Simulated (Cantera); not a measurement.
Predominance diagram of Ca at 1325 K against the partial pressures of O2 and Cl2 (log10, bar). Cantera with NASA thermochemical tables; ideal gases at 1 bar, condensed phases pure. Candidates: Ca(l), CaCl2(l), CaO(s). Only these pure phases compete in this equilibrium. Not in the tables: oxide halides.

```
log p(Cl2) \ log p(O2)
        columns: -21, -19.6, -18.2, -16.8, -15.4, -14, -12.6, -11.2, -9.8, -8.4, -7, -5.6, -4.2, -2.8, -1.4, 0
      0  A A A A A A A A A A A A A A A A
   -1.1  A A A A A A A A A A A A A A A A
   -2.3  A A A A A A A A A A A A A A A A
   -3.4  A A A A A A A A A A A A A A A A
   -4.6  A A A A A A A A A A A A A A A B
   -5.7  A A A A A A A A A A A A A B B B
   -6.9  A A A A A A A A A A A A B B B B
     -8  A A A A A A A A A A B B B B B B
   -9.1  A A A A A A A A B B B B B B B B
  -10.3  A A A A A A A B B B B B B B B B
  -11.4  A A A A A B B B B B B B B B B B
  -12.6  A A A B B B B B B B B B B B B B
  -13.7  A A B B B B B B B B B B B B B B
  -14.9  B B B B B B B B B B B B B B B B
    -16  B B B B B B B B B B B B B B B B
```

A: CaCl2(l); B: CaO(s).
